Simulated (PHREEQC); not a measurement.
0.022 g of hydrous ferric oxide (600 m²/g; 0.2 weak and 0.005 strong sites per Fe, Dzombak-Morel constants, diffuse double layer) in 1 kg of water with 0.005 mol/kgw of an inert sodium salt and 3.5e-07 mol/kgw CdCl2 and 3.8e-07 mol/kgw MgCl2, at 25 °C; the pH is set by adding NaOH or the inert anion's acid. O2 is buffered at 0.21 atm. CO2 from the air is kept out. No solid was allowed to form.

Equilibrium calculation in PHREEQC: ion-association model, wateq4f.dat.

```tsv
pH	Cd sorbed (%)	Mg sorbed (%)	surface charge σ (C/m²)
3	0.0	0.0	0.302
3.5	0.0	0.0	…
4.5	0.0	0.0	…
5	0.0	0.0	0.090
6	2.4	0.0	0.038
6.5	16.6	0.0	0.023
7.5	92.7	…	0.006
8	…	…	…
9	100.0	82.2	-0.009
9.5	100.0	97.6	-0.017
10.5	100.0	100.0	-0.049
11	100.0	100.0	-0.079
```

Question: Fill in the missing entries.

Answer: 
- 3.5, surface charge σ (C/m²): 0.242
- 4.5, surface charge σ (C/m²): 0.131
- 7.5, Mg sorbed (%): 0.6
- 8, Cd sorbed (%): 99.1
- 8, Mg sorbed (%): 5.1
- 8, surface charge σ (C/m²): 0.001

Complexes and solids missing from the database can't appear. The oxide is taken as insoluble; below pH 4 it would dissolve.
